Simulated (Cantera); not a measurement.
**Titanium nitride, carbide and oxide coatings: Ti(NMe2)4 + C3H8 + N2**

A closed system holds: 1 mol Ti(NMe2)4, 0.19 mol C3H8, 7.6 mol N2, equilibrated at 3.10 mbar.

These are equilibrium values from Cantera (NASA tables, ideal gas, pure condensed phases), not measurements of a reactor. Candidate condensed phases: C, C6H6, C7H8, C8H18, Ti, TiC, TiN; 93 gas species. The feed counts by its element totals alone. TiN, TiC: taken at fixed stoichiometry. Condensed phases not in the tables: solid solutions among these carbides, nitrides and lower oxides. Kinetics and transport are ignored.

```csv
T (K),log p H2,log p N2,log p H,log p HCN,log p C2H2 (acetylene),n C(graphite),n TiN(s),n TiC(s)
1323,-2.74,-2.89,-7.17,-6.41,-8.83,8.57,1.00,0
1423,-2.75,-2.88,-6.55,-6.04,-8.22,7.56,0,1.00
1523,-2.75,-2.88,-6.01,-5.72,-7.68,7.56,0,1.00
1623,-2.75,-2.88,-5.54,-5.44,-7.21,7.54,0,1.00
1723,-2.75,-2.88,-5.12,-5.20,-6.80,7.52,0,1.00
1823,-2.76,-2.88,-4.74,-4.98,-6.43,7.49,0,1.00
1923,-2.76,-2.88,-4.41,-4.79,-6.11,7.44,0,1.000
2023,-2.77,-2.89,-4.11,-4.62,-5.82,7.36,0,1.000
2123,-2.79,-2.89,-3.84,-4.47,-5.57,7.26,0,1.000
```
log p: log10 of the partial pressure in bar; n: condensed amount in mol.

At 1323 K the condensed part is C(graphite) + TiN(s). From 1423 K to 2123 K the condensed part is C(graphite) + TiC(s).
